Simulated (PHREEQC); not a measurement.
Part of a PHREEQC output (ion-association model, phreeqc.dat) (species under 1e-09 mol/kgw left out):

```
Initial solution 1.

-----------------------------Solution composition------------------------------

	Elements           Molality       Moles

	F                 4.650e-02   4.650e-02
	N(-3)             1.380e-02   1.380e-02
	Na                4.000e-03   4.000e-03
	S(6)              1.300e-03   1.300e-03
	Si                6.900e-03   6.900e-03

----------------------------Description of solution----------------------------

                                       pH  =   3.039      Charge balance
                                       pe  =   4.000
    Specific Conductance (µS/cm,  20°C)  = 1504
                        Density (g/cm³)  =   0.99916
                               Volume (L)  =   1.00239
                        Activity of water  =   0.999
                 Ionic strength (mol/kgw)  =   2.672e-02
                       Mass of water (kg)  =   1.000e+00
                 Total alkalinity (eq/kg)  =  -3.130e-02
                       Temperature (°C)  =  20.00
                  Electrical balance (eq)  =  -6.556e-12
 Percent error, 100*(Cat-|An|)/(Cat+|An|)  =  -0.00
                               Iterations  =  11
                                  Total H  = 1.110715e+02
                                  Total O  = 5.551151e+01

----------------------------Distribution of species----------------------------

                                               Log       Log       Log    mole V
   Species          Molality    Activity  Molality  Activity     Gamma  cm³/mol

   H+              1.040e-03   9.144e-04    -2.983    -3.039    -0.056      0.00
   H2O             5.551e+01   9.995e-01     1.744    -0.000     0.000     18.05
F             4.650e-02
   SiF6-2          6.877e-03   3.772e-03    -2.163    -2.423    -0.261     42.70
   HF              2.670e-03   2.687e-03    -2.573    -2.571     0.003     12.26
   F-              2.514e-03   2.142e-03    -2.600    -2.669    -0.070     -1.27
   HF2-            2.470e-05   2.117e-05    -4.607    -4.674    -0.067     21.93
   NaF             4.195e-06   4.221e-06    -5.377    -5.375     0.003      7.06
N(-3)         1.380e-02
   NH4+            1.369e-02   1.158e-02    -1.864    -1.936    -0.073     17.90
   NH4SO4-         1.070e-04   9.171e-05    -3.971    -4.038    -0.067     36.20
   NH3             5.006e-09   5.037e-09    -8.301    -8.298     0.003     24.19
Na            4.000e-03
   Na+             3.984e-03   3.425e-03    -2.400    -2.465    -0.066     -1.57
   NaSO4-          1.185e-05   1.022e-05    -4.926    -4.991    -0.064     15.01
   NaF             4.195e-06   4.221e-06    -5.377    -5.375     0.003      7.06
S(6)          1.300e-03
   SO4-2           1.124e-03   6.149e-04    -2.949    -3.211    -0.262     14.27
   NH4SO4-         1.070e-04   9.171e-05    -3.971    -4.038    -0.067     36.20
   HSO4-           5.732e-05   4.913e-05    -4.242    -4.309    -0.067     40.02
   NaSO4-          1.185e-05   1.022e-05    -4.926    -4.991    -0.064     15.01
Si            6.900e-03
   SiF6-2          6.877e-03   3.772e-03    -2.163    -2.423    -0.261     42.70
   H4SiO4          2.295e-05   2.309e-05    -4.639    -4.637     0.003     52.53

------------------------------Saturation indices-------------------------------

  Phase               SI** log IAP   log K(293 K,   1 atm)

  Chalcedony       -1.03     -4.64   -3.61  SiO2
  H2(g)           -14.12    -17.21   -3.09  H2
  H2O(g)           -1.63     -0.00    1.63  H2O
  NH3(g)          -10.20     -8.30    1.90  NH3
  O2(g)           -56.76    -59.61   -2.85  O2
  Quartz           -0.58     -4.64   -4.06  SiO2
  SiO2(a)          -1.88     -4.64   -2.75  SiO2

**For a gas, SI = log10(fugacity). Fugacity = pressure * phi / 1 atm.
  For ideal gases, phi = 1.
```

Problem. What share of the S does its main species hold, and what mean charge does dissolved S carry?

Solution. SO4-2 holds 86 % of the S; over all its species the charge per S is -1.86.

This is a speciation only: nothing precipitates in the calculation. SiF6-2 is the database's only silicon fluoride. Rows of some solids may be left out of the saturation table. The pe isn't typed and stays at its default of 4, so the indices of metals, sulfur and redox gases mean little. The printed conductance leaves out ions that have no diffusion coefficient in the database.
